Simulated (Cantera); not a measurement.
Stirred combustor or abatement burner

A perfectly stirred reactor is fed with 3.69 % C2H6, 20.2 % O2, 76.1 % N2, equivalence ratio 0.64, at 750 Torr; it is adiabatic with a 750 K inlet, and is followed from long to short residence time, starting on the burning branch (τ in s: 0.066, 0.03, 0.013, 0.006, 0.0027, 0.0012, 0.00054, 0.00024, 0.00011, 4.8e-05, 2.2e-05, 9.7e-06).

Detailed kinetics in Cantera: GRI-Mech 3.0 (53 species, 325 reactions).

```tsv
τ (s)	T (K)	x C2H6	x O2	x H2	x O	x C2H4	x CH2CO	x H
0.066	2100	4.19e-7	0.0708	0.000404	0.000618	1.12e-6	4.65e-7	0.000105
0.030	2091	8.30e-7	0.0710	0.000552	0.000845	2.08e-6	9.82e-7	0.000170
0.013	2076	1.65e-6	0.0713	0.000825	0.00127	3.66e-6	2.04e-6	0.000314
0.0060	2054	3.03e-6	0.0717	0.00121	0.00187	5.65e-6	3.76e-6	0.000571
0.0027	2022	5.66e-6	0.0723	0.00175	0.00273	8.26e-6	6.61e-6	0.00103
0.0012	1981	1.08e-5	0.0733	0.00245	0.00382	1.16e-5	1.12e-5	0.00175
0.00054	1931	2.12e-5	0.0748	0.00323	0.00499	1.64e-5	1.85e-5	0.00273
0.00024	1871	4.51e-5	0.0774	0.00405	0.00592	2.53e-5	3.19e-5	0.00382
0.00011	1800	0.000109	0.0823	0.00484	0.00580	4.90e-5	6.14e-5	0.00438
4.8e-5	750	0.0369	0.202	<1e-12	<1e-12	<1e-12	<1e-12	<1e-12
2.2e-5	750	0.0369	0.202	<1e-12	<1e-12	<1e-12	<1e-12	<1e-12
9.7e-6	750	0.0369	0.202	<1e-12	<1e-12	<1e-12	<1e-12	<1e-12
```
x: mole fraction; the columns are a selection and need not sum to one.
